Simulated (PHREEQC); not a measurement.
A made-up water analysis in mg/L, 8.4 °C, pH 1.97, pe 10.4:

| constituent | mg/L |
|---|---|
| Na | 71 |
| K | 15.5 |
| Ca | 58.4 |
| Mg | 27.2 |
| Cl | 95.6 |
| S(6) as SO4 | 1310 |
| Ba | 2.75 |
| B | 0.0322 |
| Pb | 1 |

Valence states are taken as typed.

Model: ion-association model, wateq4f.dat, run in PHREEQC.

```tsv
quantity	before	after
ionic strength (mol/kgw)	0.0325	0.109
Ca+2 (mol/kgw)	0.00101	0.00305
Mg+2 (mol/kgw)	0.000817	0.00251
CaSO4 (mol/kgw)	0.000421	0.00264
SI of Anglesite (PbSO4)	-0.44	+0.23
SI of Gypsum (CaSO4:2H2O)	-1.01	-0.20
```

Problem. Which change was made?
A) Cl from 95.6 to 287 mg/L
B) temperature from 8.4 to 40 °C at the same typed pH
C) all concentrations times 4 at the same typed pH

Solution. C, all concentrations times 4 at the same typed pH

This is a speciation only: nothing precipitates in the calculation. Some of these states are supersaturated (in Barite, Anglesite, for instance). Constants without temperature data keep their 25 °C values here.
